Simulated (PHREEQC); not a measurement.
PHREEQC input (ion-association model, phreeqc.dat):

```
SOLUTION 1
  temp 55
  units mmol/kgw
  pH 7 charge
  Cl 11
  N(-3) 11
  P 0.11
  Na 0.22
END
```

Output (species under 1e-08 mol/kgw left out):

```
Initial solution 1.

-----------------------------Solution composition------------------------------

	Elements           Molality       Moles

	Cl                1.100e-02   1.100e-02
	N(-3)             1.100e-02   1.100e-02
	Na                2.200e-04   2.200e-04
	P                 1.100e-04   1.100e-04

----------------------------Description of solution----------------------------

                                       pH  =   6.376      Charge balance
                                       pe  =   4.000
    Specific Conductance (µS/cm,  55°C)  = 2721
                        Density (g/cm³)  =   0.98589
                               Volume (L)  =   1.01493
                        Activity of water  =   1.000
                 Ionic strength (mol/kgw)  =   1.115e-02
                       Mass of water (kg)  =   1.000e+00
                 Total alkalinity (eq/kg)  =   1.100e-04
                       Temperature (°C)  =  55.00
                  Electrical balance (eq)  =  -2.095e-14
 Percent error, 100*(Cat-|An|)/(Cat+|An|)  =  -0.00
                               Iterations  =   6
                                  Total H  = 1.110565e+02
                                  Total O  = 5.550666e+01

----------------------------Distribution of species----------------------------

                                               Log       Log       Log    mole V
   Species          Molality    Activity  Molality  Activity     Gamma  cm³/mol

   H+              4.647e-07   4.206e-07    -6.333    -6.376    -0.043      0.00
   OH-             1.956e-07   1.740e-07    -6.709    -6.760    -0.051     -3.75
   H2O             5.551e+01   9.996e-01     1.744    -0.000     0.000     18.28
Cl            1.100e-02
   Cl-             1.100e-02   9.795e-03    -1.959    -2.009    -0.050     18.25
N(-3)         1.100e-02
   NH4+            1.091e-02   9.670e-03    -1.962    -2.015    -0.052     18.35
   NH3             8.893e-05   8.916e-05    -4.051    -4.050     0.001     24.85
Na            2.200e-04
   Na+             2.200e-04   1.965e-04    -3.658    -3.707    -0.049     -0.29
P             1.100e-04
   H2PO4-          8.865e-05   7.938e-05    -4.052    -4.100    -0.048     32.46
   HPO4-2          2.134e-05   1.365e-05    -4.671    -4.865    -0.194      5.44

------------------------------Saturation indices-------------------------------

  Phase               SI** log IAP   log K(328 K,   1 atm)

  H2(g)           -20.88    -24.02   -3.14  H2
  H2O(g)           -0.81     -0.00    0.81  H2O
  Halite           -7.31     -5.72    1.59  NaCl
  NH3(g)           -5.29     -4.05    1.24  NH3
  O2(g)           -32.49    -35.54   -3.05  O2

**For a gas, SI = log10(fugacity). Fugacity = pressure * phi / 1 atm.
  For ideal gases, phi = 1.
```

No solid was allowed to form. At this temperature some constants are extrapolated from 25 °C, and those without enthalpy data are left unchanged. Rows of some solids may be left out of the saturation table. The pe isn't typed and stays at its default of 4, so the indices of metals, sulfur and redox gases mean little. Solids whose constants lack an enthalpy keep their 25 °C log K in the table.
